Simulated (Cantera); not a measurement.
Source: NASA polynomial tables (part measured, part estimated), evaluated in Cantera. Values are per mole of reaction as written; species without (g) are pure solids or liquids, kept so even where they would boil at 1 bar. VO: taken at fixed stoichiometry.

Problem. Between 300 and 1650 K, where is each reaction favourable under standard conditions?
- V₂O₅ + 3 H(g) ⇌ 3 OH(g) + 2 VO
- 2 NH₃(g) + 7 V₂O₅ ⇌ N₂O(g) + 7 V₂O₄ + 3 H₂O₂(g)

Solution. 
- V₂O₅ + 3 H(g) ⇌ 3 OH(g) + 2 VO: ΔG° is 105 kJ at 300 K and -12 kJ at 1650 K; it changes sign between 300 and 1450 K. ΔH° is 47 kJ and ΔS° 36 J/K at 1650 K.
- 2 NH₃(g) + 7 V₂O₅ ⇌ N₂O(g) + 7 V₂O₄ + 3 H₂O₂(g): ΔG° is 524 kJ at 300 K and 180 kJ at 1650 K; it stays positive (K < 1). ΔH° is 205 kJ and ΔS° 15 J/K at 1650 K.
